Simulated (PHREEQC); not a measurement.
Part of a PHREEQC output (ion-association model, wateq4f.dat) (species under 1e-09 mol/kgw left out):

```
Initial solution 1.

-----------------------------Solution composition------------------------------

	Elements           Molality       Moles

	F                 7.600e-03   7.600e-03
	Si                4.300e-05   4.300e-05
	Tma               1.000e-03   1.000e-03

----------------------------Description of solution----------------------------

                                       pH  =   2.847      Charge balance
                                       pe  =   4.000
                        Activity of water  =   1.000
                 Ionic strength (mol/kgw)  =   2.540e-03
                       Mass of water (kg)  =   1.000e+00
                 Total alkalinity (eq/kg)  =  -6.600e-03
                       Temperature (°C)  =  25.00
                  Electrical balance (eq)  =  -4.133e-13
 Percent error, 100*(Cat-|An|)/(Cat+|An|)  =  -0.00
                               Iterations  =  18
                                  Total H  = 1.110189e+02
                                  Total O  = 5.550622e+01

----------------------------Distribution of species----------------------------

                                               Log       Log       Log    mole V
   Species          Molality    Activity  Molality  Activity     Gamma  cm³/mol

   H+              1.497e-03   1.421e-03    -2.825    -2.847    -0.022      0.00
   H2O             5.551e+01   9.998e-01     1.744    -0.000     0.000     18.07
F             7.600e-03
   HF              4.770e-03   4.772e-03    -2.322    -2.321     0.000     (0)
   F-              2.367e-03   2.239e-03    -2.626    -2.650    -0.024     (0)
   H2F2            5.932e-05   5.935e-05    -4.227    -4.227     0.000     (0)
   HF2-            4.335e-05   4.099e-05    -4.363    -4.387    -0.024     (0)
   SiF6-2          4.296e-05   3.452e-05    -4.367    -4.462    -0.095     (0)
Si            4.300e-05
   SiF6-2          4.296e-05   3.452e-05    -4.367    -4.462    -0.095     (0)
   H4SiO4          4.433e-08   4.436e-08    -7.353    -7.353     0.000     (0)
Tma           1.000e-03
   Tma+            1.000e-03   9.460e-04    -3.000    -3.024    -0.024     (0)

------------------------------Saturation indices-------------------------------

  Phase               SI** log IAP   log K(298 K,   1 atm)

  Chalcedony       -3.80     -7.35   -3.55  SiO2
  Cristobalite     -3.77     -7.35   -3.59  SiO2
  H2(g)           -13.69    -16.84   -3.15  H2
  H2O(g)           -1.51     -0.00    1.51  H2O
  O2(g)           -55.80    -58.69   -2.89  O2
  Quartz           -3.37     -7.35   -3.98  SiO2
  Silicagel        -4.33     -7.35   -3.02  SiO2
  SiO2(a)          -4.64     -7.35   -2.71  SiO2

**For a gas, SI = log10(fugacity). Fugacity = pressure * phi / 1 atm.
  For ideal gases, phi = 1.
```

Task: What share of the F does its main species hold, and what mean charge does dissolved F carry?

Result: HF holds 63 % of the F; over all its species the charge per F is -0.33.

Precipitation was switched off in this run. (CH3)4N+ isn't in the database: it is added as a free cation with an ion size of 4 Å. SiF6-2 is the database's only silicon fluoride. Rows of some solids may be left out of the saturation table. The pe isn't typed and stays at its default of 4, so the indices of metals, sulfur and redox gases mean little.
